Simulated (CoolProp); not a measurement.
CF3OCH3 (HFE-143m) along the isotherm 420 K: fugacity coefficient from the reference equation and from simpler models built on Tc = 377.9 K, pc = 36.45 bar, ω = 0.289; each cubic takes its own stable root.

Values from CoolProp's reference Helmholtz-energy equation of state, Akasaka 2012.

| p (bar) | phase | reference |
|---|---|---|
| 2.02 | gas | 0.9860 |
| 4.05 | gas | 0.9721 |
| 6.07 | gas | 0.9583 |
| 8.1 | gas | 0.9446 |
| 10.1 | gas | 0.9312 |
| 12.1 | gas | 0.9179 |
| 14.2 | gas | 0.9040 |
| 16.2 | gas | 0.8908 |
| 18.2 | gas | 0.8778 |

### Question
How far does each simpler model (Soave-Redlich-Kwong, Peng-Robinson) lie from the reference over these 9 states: mean and median of the absolute difference, and the worst?

### Answer
- Soave-Redlich-Kwong: mean 0.5 %, median 0.5 %, worst +1.0 % at 420 K and 18.2 bar
- Peng-Robinson: mean 0.4 %, median 0.4 %, worst -0.7 % at 420 K and 18.2 bar
